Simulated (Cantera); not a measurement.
Cantera run, input and output.

```python
import numpy as np
import cantera as ct

gas = ct.Solution("gri30.yaml")
gas.TPX = 1225, 101325, {'C2H4': 1, 'O2': 2.31, 'N2': 7.38}
reactor = ct.IdealGasConstPressureReactor(gas, energy="on", clone=False)
net = ct.ReactorNet([reactor])
net.rtol, net.atol = 1e-08, 1e-16
show = ['C2H4', 'O2', 'CH2CO', 'H', 'C2H2', 'CH3']
times = np.geomspace(5e-06, 1, 14)

steps = ct.SolutionArray(gas, extra=["t"])
rows = []
print(f"{'t/s':>10s}{'T/K':>9s}{'P/Pa':>11s}" + "".join(f"{s:>11s}" for s in show))
for t in times:
    while net.time < t:
        t_next = net.step()
        steps.append(gas.state, t=t_next)
    rows.append([np.interp(t, steps.t, y) for y in (steps.T, steps.P, *steps(*show).X.T)])
    print(f"{t:10.3e}{rows[-1][0]:9.1f}{rows[-1][1]:11.4g}" + "".join(f"{x:11.3e}" for x in rows[-1][2:]))
rate = np.gradient(steps.T, steps.t)
print("integrator steps:", len(steps.t))
if steps.T.max() > steps.T[0] + 200:
    print(f"time of steepest temperature rise: {steps.t[rate.argmax()]:.4e} s")
gas.TPX = 1225, 101325, {'C2H4': 1, 'O2': 2.31, 'N2': 7.38}
gas.equilibrate("HP")
print(f"equilibrium (HP): T = {gas.T:.1f} K  " + "  ".join(f"{s} {gas[s].X[0]:.3e}" for s in show))
```

Result:

```
       t/s      T/K       P/Pa       C2H4         O2      CH2CO          H       C2H2        CH3
 5.000e-06   1225.0  1.013e+05  9.355e-02  2.161e-01  6.104e-12  2.970e-12  1.235e-08  5.571e-12
 1.279e-05   1225.0  1.013e+05  9.355e-02  2.161e-01  4.304e-11  8.102e-12  3.157e-08  3.429e-11
 3.270e-05   1225.0  1.013e+05  9.355e-02  2.161e-01  3.633e-10  3.148e-11  8.075e-08  2.636e-10
 8.362e-05   1225.0  1.013e+05  9.355e-02  2.161e-01  8.206e-09  4.955e-10  2.069e-07  5.542e-09
 2.138e-04   1225.1  1.013e+05  9.352e-02  2.161e-01  1.090e-05  8.079e-07  1.142e-06  7.050e-06
 5.468e-04   2807.6  1.013e+05  7.839e-22  9.742e-03  4.500e-16  1.867e-02  9.576e-17  1.789e-13
 1.398e-03   2834.0  1.013e+05  1.274e-21  8.222e-03  6.112e-16  1.669e-02  1.530e-16  2.442e-13
 3.576e-03   2830.3  1.013e+05  1.337e-21  7.842e-03  6.238e-16  1.655e-02  1.574e-16  2.499e-13
 9.144e-03   2830.1  1.013e+05  1.340e-21  7.824e-03  6.244e-16  1.655e-02  1.576e-16  2.502e-13
 2.338e-02   2830.1  1.013e+05  1.340e-21  7.824e-03  6.244e-16  1.655e-02  1.576e-16  2.502e-13
 5.980e-02   2830.1  1.013e+05  1.340e-21  7.824e-03  6.244e-16  1.655e-02  1.576e-16  2.502e-13
 1.529e-01   2830.1  1.013e+05  1.340e-21  7.824e-03  6.244e-16  1.655e-02  1.576e-16  2.502e-13
 3.910e-01   2830.1  1.013e+05  1.340e-21  7.824e-03  6.244e-16  1.655e-02  1.576e-16  2.502e-13
 1.000e+00   2830.1  1.013e+05  1.340e-21  7.824e-03  6.244e-16  1.655e-02  1.576e-16  2.502e-13
integrator steps: 1669
time of steepest temperature rise: 2.7673e-04 s
equilibrium (HP): T = 2830.1 K  C2H4 1.437e-21  O2 7.824e-03  CH2CO 6.702e-16  H 1.655e-02  C2H2 1.658e-16  CH3 3.174e-13
```

Model: GRI-Mech 3.0 (53 species, 325 reactions), integrated in Cantera. GRI-Mech 3.0 was tuned for natural gas; its chemistry of ethylene as a main component is partial and can be far from experiment.
